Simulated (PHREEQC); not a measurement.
PHREEQC input (ion-association model, wateq4f.dat):

```
SOLUTION 1
  temp 25
  units mol/kgw
  pH 7 charge
  Cl 0.36
  Sr 0.18
  S(6) 0.0077
  Na 0.0154
END
```

Output:

```
Initial solution 1.

-----------------------------Solution composition------------------------------

	Elements           Molality       Moles

	Cl                3.600e-01   3.600e-01
	Na                1.540e-02   1.540e-02
	S(6)              7.700e-03   7.700e-03
	Sr                1.800e-01   1.800e-01

----------------------------Description of solution----------------------------

                                       pH  =   6.932      Charge balance
                                       pe  =   4.000
                        Activity of water  =   0.991
                 Ionic strength (mol/kgw)  =   5.446e-01
                       Mass of water (kg)  =   1.000e+00
                 Total alkalinity (eq/kg)  =   6.881e-17
                       Temperature (°C)  =  25.00
                  Electrical balance (eq)  =  -3.525e-14
 Percent error, 100*(Cat-|An|)/(Cat+|An|)  =  -0.00
                               Iterations  =   6
                                  Total H  = 1.110124e+02
                                  Total O  = 5.553702e+01

----------------------------Distribution of species----------------------------

                                               Log       Log       Log    mole V
   Species          Molality    Activity  Molality  Activity     Gamma  cm³/mol

   H+              1.536e-07   1.170e-07    -6.814    -6.932    -0.118      0.00
   OH-             1.354e-07   8.475e-08    -6.868    -7.072    -0.204     (0)
   H2O             5.551e+01   9.905e-01     1.744    -0.004     0.000     18.07
Cl            3.600e-01
   Cl-             3.600e-01   2.295e-01    -0.444    -0.639    -0.195     (0)
H(0)          1.710e-25
   H2              8.549e-26   9.691e-26   -25.068   -25.014     0.054     (0)
Na            1.540e-02
   Na+             1.535e-02   1.086e-02    -1.814    -1.964    -0.150     (0)
   NaSO4-          4.778e-05   3.283e-05    -4.321    -4.484    -0.163     (0)
O(0)          0.000e+00
   O2              0.000e+00   0.000e+00   -42.416   -42.361     0.054     (0)
S(6)          7.700e-03
   SrSO4           4.613e-03   5.230e-03    -2.336    -2.282     0.054     (0)
   SO4-2           3.039e-03   6.030e-04    -2.517    -3.220    -0.702     (0)
   NaSO4-          4.778e-05   3.283e-05    -4.321    -4.484    -0.163     (0)
   HSO4-           1.038e-08   6.859e-09    -7.984    -8.164    -0.180     (0)
Sr            1.800e-01
   Sr+2            1.754e-01   4.448e-02    -0.756    -1.352    -0.596     (0)
   SrSO4           4.613e-03   5.230e-03    -2.336    -2.282     0.054     (0)
   SrOH+           2.857e-08   1.931e-08    -7.544    -7.714    -0.170     (0)

------------------------------Saturation indices-------------------------------

  Phase               SI** log IAP   log K(298 K,   1 atm)

  Celestite         2.06     -4.57   -6.63  SrSO4
  H2(g)           -21.86    -25.01   -3.15  H2
  H2O(g)           -1.51     -0.00    1.51  H2O
  Halite           -4.19     -2.60    1.58  NaCl
  Mirabilite       -6.08     -7.19   -1.11  Na2SO4:10H2O
  O2(g)           -39.47    -42.36   -2.89  O2
  Thenardite       -6.97     -7.15   -0.18  Na2SO4

**For a gas, SI = log10(fugacity). Fugacity = pressure * phi / 1 atm.
  For ideal gases, phi = 1.
```

No solid was allowed to form. The solution is supersaturated, for example in Celestite, so a real one may precipitate; this is no full list. Species that the database lacks are ignored. Rows of some solids may be left out of the saturation table. The pe isn't typed and stays at its default of 4, so the indices of metals, sulfur and redox gases mean little.
